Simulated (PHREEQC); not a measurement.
## Nickel, zinc or cadmium bath: an equilibrium model

Solution (25 °C): 0.013 mol ZnSO4 and 0.00026 mol NaCl per kg of water. Closed to the air; pH follows from the charge balance.

The numbers come from PHREEQC with the ion-association model, wateq4f.dat.

Q: Give the saturation index SI = log(IAP/K) of Zincite(c) (ZnO), Goslarite (ZnSO4:7H2O), Zn4(OH)6SO4 (Zn4(OH)6SO4), Zn(OH)2-e (Zn(OH)2), before anything precipitates. Which could form?

A: Zincite(c) -2.05; Goslarite -2.77; Zn4(OH)6SO4 -5.86; Zn(OH)2-e -2.41. All of them are undersaturated. (pH 5.72.)

A positive SI says that a solid can form, not how fast.
